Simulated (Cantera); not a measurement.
A closed system holds: 1 mol c-C₄F₈, 0.15 mol H₂, equilibrated at 2750 K and 0.110 bar.

Equilibrium computed with Cantera from the NASA thermochemical tables; the gas is ideal and each condensed phase is pure. The feed counts by its element totals alone. The tables' values for C₂F₄ are old estimates; treat these amounts as uncertain. Gases not in the tables: C₂F₆ and larger saturated fluorocarbons. Equilibrium is a limit: real reactors are often held back by kinetics, nucleation or transport.

```json
[
 {"species": "HF", "before": "0.0581", "after": "0.499"},
 {"species": "H₂", "before": "1.14e-8", "after": "0.365"},
 {"species": "H", "before": "2.21e-5", "after": "0.125"},
 {"species": "CF₂", "before": "0.455", "after": "1.05e-6"},
 {"species": "F", "before": "0.423", "after": "0.000644"},
 {"species": "CF₄", "before": "0.0240", "after": "<1e-9"},
 {"species": "CF₃", "before": "0.0120", "after": "<1e-9"},
 {"species": "C₂H₂ (acetylene)", "before": "<1e-9", "after": "0.0103"},
 {"species": "CF", "before": "0.0277", "after": "4.21e-5"},
 {"species": "C₄H₂", "before": "<1e-9", "after": "0.000120"},
 {"species": "C₂F₂", "before": "0.000118", "after": "<1e-9"},
 {"species": "C₂H₂ (vinylidene)", "before": "<1e-9", "after": "1.72e-5"},
 {"species": "C₂F₄", "before": "1.33e-5", "after": "<1e-9"},
 {"species": "C₂H", "before": "7.20e-8", "after": "0.000406"},
 {"species": "C", "before": "3.43e-5", "after": "3.43e-5"},
 {"species": "C(graphite), mol", "before": "1.32", "after": "3.64"}
]
```
Gas species are given as mole fractions.

Question: What was changed between the two runs?
(A) H₂ from 0.15 to 11 mol
(B) pressure from 0.110 bar to 1.00 bar
(C) H₂ from 0.15 to 0.37 mol
(D) H₂ from 0.15 to 0.54 mol

Answer: A, H₂ from 0.15 to 11 mol
